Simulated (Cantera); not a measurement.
A Cantera script and what it prints.

```python
import numpy as np
import cantera as ct

gas_names = [...]  # 151 gases of nasa_gas.yaml made of C, H, N, O, Si
cond_names = """
    C(gr) C6H6(L) C7H8(L) C8H18(L),n-octa H2O(s) H2O(L) Si(cr) Si(L) SiC(b) SiO2(Lqz) SiO2(hqz) SiO2(L)
    Si2N2O(s) Si3N4(a)
""".split()


# ... load() reads the species with a 1 bar reference pressure and builds the phases ...
atoms = {
    'Si': {'Si': 1},
    'NH3': {'N': 1, 'H': 3},
    'CO': {'C': 1, 'O': 1},
}
top_T = {'C(gr)': 4500, 'SiC(b)': 3050, 'Si2N2O(s)': 2100, 'Si3N4(a)': 2400}  # K; cautious upper limits of use, not melting points


# ... equilibrate(T, P, feed) seeds the gas with the atoms and calls Mixture.equilibrate('TP', solver="vcs", rtol=1e-11, max_steps=5000) ...
results = []
P = 170000  # Pa
for T in [625, 725, 825, 925, 1025, 1125, 1225, 1325, 1425, 1525, 1625, 1725]:
    for m in [1.1, 2.1, 3.2, 4.2, 5.2, 6.2, 7.3, 8.3, 9.3]:
        feed = {'Si': 1, 'NH3': m, 'CO': 0.45}  # mol
        mix = equilibrate(T, P, feed)
        results.append((T, P, feed, dict(zip(mix.species_names, mix.species_moles))))

for T, P, feed, n in results:
    print(f"{T:7g} {feed['NH3']:10.4g}  " + (" + ".join(c for c in cond_names if n.get(c, 0) > 1e-12) or "gas only"))
```

Output:

```
    625        1.1  Si2N2O(s) + Si3N4(a)
    625        2.1  Si2N2O(s) + Si3N4(a)
    625        3.2  Si2N2O(s) + Si3N4(a)
    625        4.2  Si2N2O(s) + Si3N4(a)
    625        5.2  Si2N2O(s) + Si3N4(a)
    625        6.2  Si2N2O(s) + Si3N4(a)
    625        7.3  Si2N2O(s) + Si3N4(a)
    625        8.3  Si2N2O(s) + Si3N4(a)
    625        9.3  Si2N2O(s) + Si3N4(a)
    725        1.1  Si2N2O(s) + Si3N4(a)
    725        2.1  Si2N2O(s) + Si3N4(a)
    725        3.2  Si2N2O(s) + Si3N4(a)
    725        4.2  Si2N2O(s) + Si3N4(a)
    725        5.2  Si2N2O(s) + Si3N4(a)
    725        6.2  Si2N2O(s) + Si3N4(a)
    725        7.3  Si2N2O(s) + Si3N4(a)
    725        8.3  Si2N2O(s) + Si3N4(a)
    725        9.3  Si2N2O(s) + Si3N4(a)
    825        1.1  Si2N2O(s) + Si3N4(a)
    825        2.1  Si2N2O(s) + Si3N4(a)
    825        3.2  Si2N2O(s) + Si3N4(a)
    825        4.2  Si2N2O(s) + Si3N4(a)
    825        5.2  Si2N2O(s) + Si3N4(a)
    825        6.2  Si2N2O(s) + Si3N4(a)
    825        7.3  Si2N2O(s) + Si3N4(a)
    825        8.3  Si2N2O(s) + Si3N4(a)
    825        9.3  Si2N2O(s) + Si3N4(a)
    925        1.1  C(gr) + Si2N2O(s) + Si3N4(a)
    925        2.1  Si2N2O(s) + Si3N4(a)
    925        3.2  Si2N2O(s) + Si3N4(a)
    925        4.2  Si2N2O(s) + Si3N4(a)
    925        5.2  Si2N2O(s) + Si3N4(a)
    925        6.2  Si2N2O(s) + Si3N4(a)
    925        7.3  Si2N2O(s) + Si3N4(a)
    925        8.3  Si2N2O(s) + Si3N4(a)
    925        9.3  Si2N2O(s) + Si3N4(a)
   1025        1.1  C(gr) + Si2N2O(s) + Si3N4(a)
   1025        2.1  C(gr) + Si2N2O(s) + Si3N4(a)
   1025        3.2  C(gr) + Si2N2O(s) + Si3N4(a)
   1025        4.2  Si2N2O(s) + Si3N4(a)
   1025        5.2  Si2N2O(s) + Si3N4(a)
   1025        6.2  Si2N2O(s) + Si3N4(a)
   1025        7.3  Si2N2O(s) + Si3N4(a)
   1025        8.3  Si2N2O(s) + Si3N4(a)
   1025        9.3  Si2N2O(s) + Si3N4(a)
   1125        1.1  C(gr) + Si2N2O(s) + Si3N4(a)
   1125        2.1  C(gr) + Si2N2O(s) + Si3N4(a)
   1125        3.2  C(gr) + Si2N2O(s) + Si3N4(a)
   1125        4.2  C(gr) + Si2N2O(s) + Si3N4(a)
   1125        5.2  C(gr) + Si2N2O(s) + Si3N4(a)
   1125        6.2  C(gr) + Si2N2O(s) + Si3N4(a)
   1125        7.3  C(gr) + Si2N2O(s) + Si3N4(a)
   1125        8.3  C(gr) + Si2N2O(s) + Si3N4(a)
   1125        9.3  Si2N2O(s) + Si3N4(a)
   1225        1.1  C(gr) + Si2N2O(s) + Si3N4(a)
   1225        2.1  C(gr) + Si2N2O(s) + Si3N4(a)
   1225        3.2  C(gr) + Si2N2O(s) + Si3N4(a)
   1225        4.2  C(gr) + Si2N2O(s) + Si3N4(a)
   1225        5.2  C(gr) + Si2N2O(s) + Si3N4(a)
   1225        6.2  C(gr) + Si2N2O(s) + Si3N4(a)
   1225        7.3  C(gr) + Si2N2O(s) + Si3N4(a)
   1225        8.3  C(gr) + Si2N2O(s) + Si3N4(a)
   1225        9.3  C(gr) + Si2N2O(s) + Si3N4(a)
   1325        1.1  C(gr) + Si2N2O(s) + Si3N4(a)
   1325        2.1  C(gr) + Si2N2O(s) + Si3N4(a)
   1325        3.2  C(gr) + Si2N2O(s) + Si3N4(a)
   1325        4.2  C(gr) + Si2N2O(s) + Si3N4(a)
   1325        5.2  C(gr) + Si2N2O(s) + Si3N4(a)
   1325        6.2  C(gr) + Si2N2O(s) + Si3N4(a)
   1325        7.3  C(gr) + Si2N2O(s) + Si3N4(a)
   1325        8.3  C(gr) + Si2N2O(s) + Si3N4(a)
   1325        9.3  C(gr) + Si2N2O(s) + Si3N4(a)
   1425        1.1  C(gr) + Si2N2O(s) + Si3N4(a)
   1425        2.1  C(gr) + Si2N2O(s) + Si3N4(a)
   1425        3.2  C(gr) + Si2N2O(s) + Si3N4(a)
   1425        4.2  C(gr) + Si2N2O(s) + Si3N4(a)
   1425        5.2  C(gr) + Si2N2O(s) + Si3N4(a)
   1425        6.2  C(gr) + Si2N2O(s) + Si3N4(a)
   1425        7.3  C(gr) + Si2N2O(s) + Si3N4(a)
   1425        8.3  C(gr) + Si2N2O(s) + Si3N4(a)
   1425        9.3  C(gr) + Si2N2O(s) + Si3N4(a)
   1525        1.1  C(gr) + SiC(b) + Si2N2O(s)
   1525        2.1  C(gr) + Si2N2O(s) + Si3N4(a)
   1525        3.2  C(gr) + Si2N2O(s) + Si3N4(a)
   1525        4.2  C(gr) + Si2N2O(s) + Si3N4(a)
   1525        5.2  C(gr) + Si2N2O(s) + Si3N4(a)
   1525        6.2  C(gr) + Si2N2O(s) + Si3N4(a)
   1525        7.3  C(gr) + Si2N2O(s) + Si3N4(a)
   1525        8.3  C(gr) + Si2N2O(s) + Si3N4(a)
   1525        9.3  C(gr) + Si2N2O(s) + Si3N4(a)
   1625        1.1  C(gr) + SiC(b) + Si2N2O(s)
   1625        2.1  C(gr) + SiC(b) + Si2N2O(s)
   1625        3.2  C(gr) + SiC(b) + Si2N2O(s)
   1625        4.2  C(gr) + SiC(b) + Si2N2O(s)
   1625        5.2  C(gr) + SiC(b) + Si2N2O(s)
   1625        6.2  C(gr) + SiC(b) + Si2N2O(s) + Si3N4(a)
   1625        7.3  C(gr) + Si2N2O(s) + Si3N4(a)
   1625        8.3  C(gr) + Si2N2O(s) + Si3N4(a)
   1625        9.3  C(gr) + Si2N2O(s) + Si3N4(a)
   1725        1.1  C(gr) + SiC(b) + Si2N2O(s)
   1725        2.1  C(gr) + SiC(b) + Si2N2O(s)
   1725        3.2  C(gr) + SiC(b) + Si2N2O(s)
   1725        4.2  C(gr) + SiC(b) + Si2N2O(s)
   1725        5.2  C(gr) + SiC(b) + Si2N2O(s)
   1725        6.2  C(gr) + SiC(b) + Si2N2O(s)
   1725        7.3  C(gr) + SiC(b) + Si2N2O(s)
   1725        8.3  C(gr) + SiC(b) + Si2N2O(s)
   1725        9.3  C(gr) + SiC(b) + Si2N2O(s)
```

Cantera equilibrium calculation (NASA polynomials, part measured and part estimated; ideal gas, pure solids and liquids). Mutual solubility and eutectic melting of coexisting phases are not modelled.
